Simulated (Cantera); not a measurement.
An adiabatic, constant-volume homogeneous reactor starts with C2H4 : O2 : N2 = 1 : 4.76 : 29 (molar parts), at 1575 K and 15.8 atm.

Computed with Cantera and GRI-Mech 3.0 (53 species, 325 reactions). GRI-Mech 3.0 was tuned for natural gas; its chemistry of ethylene as a main component is partial and can be far from experiment. The pressure lies above the range GRI-Mech 3.0 was tuned for (to about 10 atm).

Predict: time of steepest temperature rise; temperature at 1.00 s; equilibrium temperature; x(O2) at 1.00 s; x(HO2) at 1.00 s; x(N2O) at 1.00 s.


| Quantity | Result |
|---|---|
| time of steepest temperature rise | 3.97 µs |
| temperature at 1.00 s | 2701 K |
| equilibrium temperature | 2701 K |
| x(O2) at 1.00 s | 0.0436 (gas-phase equilibrium 0.0436) |
| x(HO2) at 1.00 s | 1.20e-5 (gas-phase equilibrium 1.20e-5) |
| x(N2O) at 1.00 s | 4.46e-6 (gas-phase equilibrium 4.46e-6) |
